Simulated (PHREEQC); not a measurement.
Solution A (100 mmol/kgw CsOH, 0.0076 mmol/kgw CO2 and 180 mmol/kgw K3PO4) is mixed with solution B (0.00053 mol/kgw H2SeO4, 0.001 mol/kgw HCl and 0.026 mol/kgw NaCl) at 25 °C; shares are by mass of water, 1 kg in all. Oxygen alone is held at its pressure in air (log pO2 = -0.68). No CO2 enters from the air. Solids allowed: Halite, Nahcolite, Natron. Others were left out.

All values are PHREEQC results (ion-association model, wateq4f.dat), not measurements.

**Question.** Predict pH at share of solution B = 0.3, 0.4, 0.5, 0.9.

**Answer.** 
| share of solution B | pH |
|---|---|
| 0.3 | 12.66 |
| 0.4 | 12.61 |
| 0.5 | 12.55 |
| 0.9 | 12.04 |

The ionic strength reaches 1.2 mol/kgw; past about 0.7 this activity model is rough. H3PO4, which wateq4f.dat lacks, is added to it with the constant of phreeqc.dat.
